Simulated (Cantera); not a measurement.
Source: NASA polynomial tables (part measured, part estimated), evaluated in Cantera. Values are per mole of reaction as written; species without (g) are pure solids or liquids, kept so even where they would boil at 1 bar.

BCl3(g) + NH3(g) = BN + 3 HCl(g), with ΔH° = -78.9 kJ and ΔS° = 92.6 J/K at 300 K.

Problem. How far is the shortcut ΔG° ≈ ΔH°(300 K) − T·ΔS°(300 K) from the full temperature-dependent value at 648, 673, 698, 723, 748, 773 K?

Solution. 
```
T (K)  shortcut (kJ)  full (kJ)  difference (kJ)  difference in log10 K
-----  -------------  ---------  ---------------  ---------------------
648           -138.9     -140.0              1.0                  -0.08
673           -141.3     -142.4              1.2                  -0.09
698           -143.6     -144.8              1.3                  -0.10
723           -145.9     -147.3              1.4                  -0.10
748           -148.2     -149.7              1.5                  -0.11
773           -150.5     -152.2              1.6                  -0.11
```
The shortcut ignores the heat-capacity change of the reaction.
